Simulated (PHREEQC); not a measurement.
**Copper plating or etch bath (model solution)**

Dissolve 0.0018 mol CuSO4, 0.00012 mol H2SO4 and 0.042 mol FeCl3 per kg of water at 65 °C. Closed to the air; pH follows from the charge balance.

The numbers come from PHREEQC with the ion-association model, wateq4f.dat.

**Question.** Give the saturation index SI = log(IAP/K) of Chalcanthite (CuSO4:5H2O), Hematite (Fe2O3), Goethite (FeOOH), before anything precipitates. Which could form?

**Answer.** Chalcanthite -5.16; Hematite +11.33; Goethite +4.58. Supersaturated: Hematite, Goethite. (pH 1.84.)

At this temperature some constants are extrapolated from 25 °C, and those without enthalpy data are left unchanged.

A positive SI says that a solid can form, not how fast.
